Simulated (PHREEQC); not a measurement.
Reverse-osmosis reject (model solution)

Model water analysis in mmol/kgw, 25 °C, pH 6.92, pe -1.4:

```tsv
constituent	mmol/kgw
Na	91.1
K	0.493
Ca	3.37
Mg	9.84
Cl	97.1
S(6)	13.7
Alkalinity (meq/kgw)	0.000107
Sr	0.949
```

Cl is adjusted to close the charge balance.
Valence states are taken as typed.

Computed with PHREEQC (ion-association model, phreeqc.dat).

This is a speciation only: nothing precipitates in the calculation.

**Question.** Estimate the ionic strength, density.

**Answer.** ionic strength 0.134 mol/kgw; density 1.003 g/cm³.

**Question.** In which forms is Mg present?

**Answer.** Mg+2 79 %, MgSO4 21 % of the Mg.

Examples of supersaturated solids here: Celestite. Others may be too.
